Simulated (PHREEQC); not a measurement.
Reverse-osmosis reject (model solution)

A made-up water analysis in mmol/kgw, 45 °C, pH 7.95, pe 10.7:

```tsv
constituent	mmol/kgw
Na	145
K	19.5
Ca	2.93
Mg	3.69
Cl	177
S(6)	0.559
Alkalinity (meq/kgw)	0.0565
Li	5.5
N(5)	0.987
Zn	0.163
Si	0.0689
Ba	0.02
```

Cl is adjusted to close the charge balance.
Valence states are taken as typed.

Model: ion-association model, phreeqc.dat, run in PHREEQC.

Precipitation was switched off in this run.

Problem. What activity of water, specific conductance, density does the model give?

Solution. activity of water 0.994; specific conductance 27500 µS/cm; density 0.998 g/cm³.

Problem. In which forms is Mg present?

Solution. Mg+2 99 %, MgSO4 1.3 % of the Mg.

The solution is supersaturated, for example in Barite, so a real one may precipitate; this is no full list. Constants without temperature data keep their 25 °C values here.
